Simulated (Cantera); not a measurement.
Source: NASA polynomial tables (part measured, part estimated), evaluated in Cantera. Values are per mole of reaction as written; species without (g) are pure solids or liquids, kept so even where they would boil at 1 bar.

TiCl4(g) + H(g) ⇌ TiCl3(g) + HCl(g)

| T (K) | ΔH° (kJ) | ΔS° (J/K) | ΔG° (kJ) | log10 K |
|---|---|---|---|---|
| 523 | … | … | … | … |
| 548 | -89.8 | 26.0 | -104.0 | 9.91 |
| 573 | -90.1 | 25.4 | -104.7 | 9.54 |
| 598 | -90.4 | 24.9 | -105.3 | 9.20 |
| 623 | -90.7 | 24.4 | -105.9 | 8.88 |
| 648 | -91.0 | 23.9 | -106.5 | 8.59 |
| 673 | … | … | … | … |
| 698 | -91.6 | 23.0 | -107.7 | 8.06 |
| 723 | -91.9 | 22.6 | -108.2 | 7.82 |
| 748 | … | … | … | … |
| 773 | … | … | … | … |

Question: Complete the blanks.

Answer: 
- 523, ΔH° (kJ): -89.5
- 523, ΔS° (J/K): 26.5
- 523, ΔG° (kJ): -103.4
- 523, log10 K: 10.32
- 673, ΔH° (kJ): -91.3
- 673, ΔS° (J/K): 23.4
- 673, ΔG° (kJ): -107.1
- 673, log10 K: 8.31
- 748, ΔH° (kJ): -92.2
- 748, ΔS° (J/K): 22.2
- 748, ΔG° (kJ): -108.8
- 748, log10 K: 7.60
- 773, ΔH° (kJ): -92.5
- 773, ΔS° (J/K): 21.8
- 773, ΔG° (kJ): -109.4
- 773, log10 K: 7.39
